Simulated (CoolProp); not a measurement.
The fluid at 468.04 K and 15 MPa flows at 13 m/s in a round tube of 1 mm bore and 1.5 µm roughness, fully developed (64/Re and Nu = 3.66 if laminar; Colebrook and Gnielinski if turbulent). The same conditions are run with several fluids, on thermodynamics alone (safety and materials aside).

The numbers come from the reference Helmholtz-energy equation of state of each fluid (R143a: Lemmon and Jacobsen 2000; dry air: Lemmon 2000; c-C4F8 (RC318): Platzer 1990; R123: Younglove 1994; CHF3 (R23): Penoncello 2003) in CoolProp. The equations of Platzer and Polt are older, rougher fits. Blends and air are pseudo-pure fits.

| fluid | Reynolds number | Darcy friction factor | pressure drop (Pa/m) | heat-transfer coefficient (W/(m² K)) | mass flow (kg/h) |
|---|---|---|---|---|---|
| R143a | 148000 | 0.0231 | 895000 | [?] | 16.8 |
| dry air | 49400 | 0.0254 | 226000 | 5410 | [?] |
| c-C4F8 (RC318) | 135000 | 0.0233 | 1940000 | [?] | 36.2 |
| R123 | 113000 | 0.0235 | 2120000 | 28100 | 39.3 |
| CHF3 (R23) | 137000 | 0.0232 | 618000 | 15200 | 11.6 |

### Question
Some entries are withheld; supply them.

### Answer

- R143a, heat-transfer coefficient (W/(m² K)): 25600
- dry air, mass flow (kg/h): 3.87
- c-C4F8 (RC318), heat-transfer coefficient (W/(m² K)): 28800

Transport values come from each fluid's own correlations; those of R143a, c-C4F8 (RC318) are estimates that may be off by 10 % or more.
